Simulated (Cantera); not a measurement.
A Cantera script and what it prints.

```python
import numpy as np
import cantera as ct

gas_names = """
    CL F
""".split()
cond_names = """
    PbF2(a) PbF2(b) PbF2(L) PbCL2(s) PbCL2(L)
""".split()


# ... load() reads the species with a 1 bar reference pressure and builds the phases ...
species = {s.name: s for s in load("nasa_gas.yaml", gas_names) + load("nasa_condensed.yaml", cond_names)}
# Each term lists the table entries of one substance; the one whose range holds T is used.
reactions = {
    'PbF2 + 2 Cl(g) = 2 F(g) + PbCl2':
        [(-1, ['PbF2(a)', 'PbF2(b)', 'PbF2(L)']), (-2, ['CL']), (2, ['F']), (1, ['PbCL2(s)', 'PbCL2(L)'])],
}


def pick(names, T):
    return next(species[n] for n in names if species[n].thermo.min_temp <= T <= species[n].thermo.max_temp)


results = []
for label, terms in reactions.items():
    print(label)
    print("     T/K   dH/kJ  dS/(J/K)   dG/kJ   log10 K")
    for T in [523, 623, 723, 823, 923, 1023, 1123, 1223, 1323, 1423, 1523]:
        used = [(nu, pick(names, T)) for nu, names in terms]
        dH = sum(nu * s.thermo.h(T) for nu, s in used) / 1e6
        dS = sum(nu * s.thermo.s(T) for nu, s in used) / 1e3
        dG = dH - T * dS / 1e3
        logK = -dG * 1e6 / (ct.gas_constant * T * np.log(10))
        results.append((label, T, dH, dS, dG, logK, [s.name for _, s in used]))
        print(f"{T:8g} {dH:8.1f} {dS:8.1f} {dG:8.1f} {logK:8.2f}")
```

Result:

```
PbF2 + 2 Cl(g) = 2 F(g) + PbCl2
     T/K   dH/kJ  dS/(J/K)   dG/kJ   log10 K
     523    234.7     12.6    228.1   -22.78
     623    232.4      8.8    226.9   -19.03
     723    227.7      1.8    226.4   -16.36
     823    247.4     27.1    225.0   -14.28
     923    248.8     28.8    222.3   -12.58
    1023    250.8     30.8    219.3   -11.20
    1123    238.4     19.6    216.3   -10.06
    1223    238.5     19.7    214.4    -9.16
    1323    238.5     19.8    212.4    -8.39
    1423    238.6     19.8    210.4    -7.72
    1523    238.7     19.9    208.4    -7.15
```

Cantera with NASA thermochemical tables; ideal gases at 1 bar, condensed phases pure. Condensed species are held in their standard states even where they would react or evaporate.
